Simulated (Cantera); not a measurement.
Input: 1 mol CO, 0.66 mol H2, 1.9 mol N2, 0.41 mol NH3, held at 0.420 bar.

These are equilibrium values from Cantera (NASA tables, ideal gas, pure condensed phases), not measurements of a reactor. Candidate condensed phases: C, C6H6, C7H8, C8H18, H2O; 136 gas species. Rates play no part. All values below are at 2075 K.

Base state: N2 0.480, H2 0.290, CO 0.228, H 0.00221, HCN 0.000139, H2O 0.000128, CO2 2.07e-5 (mole fractions); condensed: gas only.

Question: What changes in the equilibrium state with this change: CO replaced by acetone?

Answer: 
```
species            before     after
----------------  -------  --------
H2                  0.290     0.572
N2                  0.480     0.281
CO                  0.228     0.135
C2H2 (acetylene)  1.30e-7  0.000710
CH4               2.35e-7   4.81e-5
CO2               2.07e-5   1.39e-7
C(graphite), mol        0      1.93
```
The feed counts by its element totals alone.
